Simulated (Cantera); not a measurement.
Feed: 1 mol TiO2, 1.2 mol CH4, 0.23 mol N2, equilibrated at 2598 K and 0.133 bar.

Equilibrium computed with Cantera from the NASA thermochemical tables; the gas is ideal and each condensed phase is pure. Mutual solubility and eutectic melting of coexisting phases are not modelled. TiN, TiO: taken at fixed stoichiometry. Condensed phases not in the tables: solid solutions among these carbides, nitrides and lower oxides. The numbers say what is thermodynamically allowed, not how fast it happens.

| species | before | after |
|---|---|---|
| H2 | 0.568 | 0.535 |
| CO | 0.304 | 0.293 |
| H | 0.0786 | 0.103 |
| Ti | 0.00691 | 0.0179 |
| TiO | 0.00572 | 0.0108 |
| N2 | 0.0363 | 0.0406 |
| TiO2 | 1.82e-5 | 2.75e-5 |
| H2O | 0.000109 | 9.42e-5 |
| HCN | 5.25e-5 | 5.66e-5 |
| TiN(s), mol | 0.173 | 0.127 |
| TiO(l), mol | 0.777 | 0.755 |
Gas species are given as mole fractions.

Which change was made?
A) N2 from 0.23 to 5.3 mol
B) temperature from 2598 K to 2673 K
C) pressure from 0.133 bar to 2.50 bar
D) temperature from 2598 K to 1523.15 K

B, temperature from 2598 K to 2673 K
